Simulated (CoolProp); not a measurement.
The fluid at 348.12 K and 3.15 MPa expands adiabatically to 0.442 MPa with isentropic efficiency 0.9. The same conditions are run with several fluids, on thermodynamics alone (safety and materials aside).

Model: reference Helmholtz-energy equation of state of each fluid (CH2F2 (R32): Tillner-Roth 1997; oxygen: Schmidt 1985; nitrous oxide: Lemmon 2006; R1123: Akasaka 2020; sulfur hexafluoride: Guder 2009), in CoolProp.

```json
[
 {"fluid": "CH2F2 (R32)", "work (kJ/kg)": "65.0", "final temperature (K)": "255.4", "final phase": "two-phase, vapour fraction 0.932", "final density (kg/m³)": "13.0"},
 {"fluid": "oxygen", "work (kJ/kg)": "121", "final temperature (K)": "212.4", "final phase": "gas", "final density (kg/m³)": "8.10"},
 {"fluid": "nitrous oxide", "work (kJ/kg)": "85.4", "final temperature (K)": "230.6", "final phase": "gas", "final density (kg/m³)": "10.7"},
 {"fluid": "R1123", "work (kJ/kg)": "45.9", "final temperature (K)": "267.0", "final phase": "gas", "final density (kg/m³)": "17.7"},
 {"fluid": "sulfur hexafluoride", "work (kJ/kg)": "27.3", "final temperature (K)": "288.1", "final phase": "gas", "final density (kg/m³)": "28.6"}
]
```

Above 300 K oxygen's equation is extrapolated.
